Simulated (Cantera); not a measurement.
Standard-state values (1 bar) from the NASA 1993 polynomials, evaluated with Cantera. Values are per mole of reaction as written; species without (g) are pure solids or liquids, kept so even where they would boil at 1 bar.

2 H₂O(g) + ZrO₂ → 2 H₂O₂(g) + Zr

| T (K) | ΔH° (kJ) | ΔS° (J/K) | ΔG° (kJ) | log10 K |
|---|---|---|---|---|
| 300 | 1308.5 | 79.8 | 1284.5 | -223.65 |
| 425 | … | … | … | … |
| 475 | 1306.1 | 73.6 | 1271.2 | -139.78 |
| 525 | … | … | … | … |
| 575 | … | … | … | … |
| 625 | … | … | … | … |
| 675 | 1304.2 | 70.3 | 1256.8 | -97.26 |
| 725 | 1303.9 | 69.8 | 1253.3 | -90.30 |

**Question.** Some entries are withheld; supply them.

**Answer.** 
- 425, ΔH° (kJ): 1306.8
- 425, ΔS° (J/K): 75.0
- 425, ΔG° (kJ): 1274.9
- 425, log10 K: -156.69
- 525, ΔH° (kJ): 1305.6
- 525, ΔS° (J/K): 72.5
- 525, ΔG° (kJ): 1267.5
- 525, log10 K: -126.11
- 575, ΔH° (kJ): 1305.1
- 575, ΔS° (J/K): 71.6
- 575, ΔG° (kJ): 1263.9
- 575, log10 K: -114.81
- 625, ΔH° (kJ): 1304.6
- 625, ΔS° (J/K): 70.8
- 625, ΔG° (kJ): 1260.3
- 625, log10 K: -105.33
